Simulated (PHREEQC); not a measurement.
0.073 mol of Quartz (SiO2) reacts with 1 kg of water at 80 °C by the database's rate law, with 21 m² per mol, salt factor 1. Oxygen is held at 0.21 atm. The system is closed to CO2. Nothing may precipitate in this run.

Model: ion-association model, phreeqc.dat, run in PHREEQC.

| time (s) | pH | dissolved Si (mol/kgw) | SI of Quartz |
|---|---|---|---|
| 400000 | 6.29 | 3.54e-6 | -2.15 |
| 1000000 | 6.29 | 8.81e-6 | -1.76 |
| 2520000 | ___ | 2.19e-5 | -1.36 |
| 6340000 | ___ | 5.33e-5 | -0.98 |
| 1.59e7 | ___ | 0.000123 | -0.61 |
| 2.52e7 | ___ | 0.000181 | -0.45 |
| 6.34e7 | 6.17 | 0.000339 | -0.17 |
| 1.59e8 | ___ | 0.000474 | -0.03 |
| 4.00e8 | 6.13 | 0.000505 | 0.00 |

Task: Complete the blanks.

Result: 
- 2520000, pH: 6.28
- 6340000, pH: 6.27
- 1.59e7, pH: 6.24
- 2.52e7, pH: 6.22
- 1.59e8, pH: 6.14

Species that the database lacks are ignored. Constants without temperature data keep their 25 °C values here.
